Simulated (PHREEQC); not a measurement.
Part of a PHREEQC output (Pitzer model, pitzer.dat) (species under 1e-09 mol/kgw left out):

```
Initial solution 1.

-----------------------------Solution composition------------------------------

	Elements           Molality       Moles

	Cl                1.518e-01   1.518e-01
	K                 1.800e-03   1.800e-03
	Na                1.500e-01   1.500e-01
	S(6)              1.400e-01   1.400e-01

----------------------------Description of solution----------------------------

                                       pH  =   0.829      Charge balance
                                       pe  =   4.000
    Specific Conductance (µS/cm,  11°C)  = 50251
                        Density (g/cm³)  =   1.01537
                               Volume (L)  =   1.00715
                        Activity of water  =   0.990
                 Ionic strength (mol/kgw)  =   3.974e-01
                       Mass of water (kg)  =   1.000e+00
                 Total alkalinity (eq/kg)  =  -2.800e-01
                       Temperature (°C)  =  11.00
                  Electrical balance (eq)  =  -5.081e-11
 Percent error, 100*(Cat-|An|)/(Cat+|An|)  =  -0.00
                               Iterations  =  18
                         Gamma iterations  =   4
                      Osmotic coefficient  =   0.89492
                         Density of water  =   0.99960
                                  Total H  = 1.112924e+02
                                  Total O  = 5.606622e+01

----------------------------Distribution of species----------------------------

                                                    MacInnes  MacInnes
                                MacInnes       Log       Log       Log    mole V
   Species          Molality    Activity  Molality  Activity     Gamma  cm³/mol

   H+              1.928e-01   1.482e-01    -0.715    -0.829    -0.114      0.00
   H2O             5.551e+01   9.898e-01     1.744    -0.004     0.000     18.02
Cl            1.518e-01
   Cl-             1.518e-01   1.008e-01    -0.819    -0.996    -0.178     17.95
K             1.800e-03
   K+              1.800e-03   1.242e-03    -2.745    -2.906    -0.161      8.93
Na            1.500e-01
   Na+             1.500e-01   1.107e-01    -0.824    -0.956    -0.132     -1.55
S(6)          1.400e-01
   HSO4-           8.722e-02   6.177e-02    -1.059    -1.209    -0.150     39.50
   SO4-2           5.278e-02   6.393e-03    -1.278    -2.194    -0.917     15.20

------------------------------Saturation indices-------------------------------

  Phase               SI** log IAP   log K(284 K,   1 atm)

  Arcanite         -5.91     -8.01   -2.09  K2SO4
  Glaserite       -10.04    -14.06   -4.02  NaK3(SO4)2
  H2O(g)           -1.89     -0.00    1.88  H2O
  Halite           -3.50     -1.95    1.54  NaCl
  Mirabilite       -2.24     -4.15   -1.91  Na2SO4:10H2O
  Misenite        -32.78    -43.58  -10.81  K8H6(SO4)7
  Sylvite          -4.63     -3.90    0.73  KCl
  Thenardite       -3.87     -4.11   -0.23  Na2SO4

**For a gas, SI = log10(fugacity). Fugacity = pressure * phi / 1 atm.
  For ideal gases, phi = 1.
```

Task: What share of the S does its main species hold, and what mean charge does dissolved S carry?

Result: HSO4- holds 62 % of the S; over all its species the charge per S is -1.38.

Precipitation was switched off in this run. Constants without temperature data keep their 25 °C values here. Rows of some solids may be left out of the saturation table. The pe isn't typed and stays at its default of 4, so the indices of metals, sulfur and redox gases mean little. Solids whose constants lack an enthalpy keep their 25 °C log K in the table.
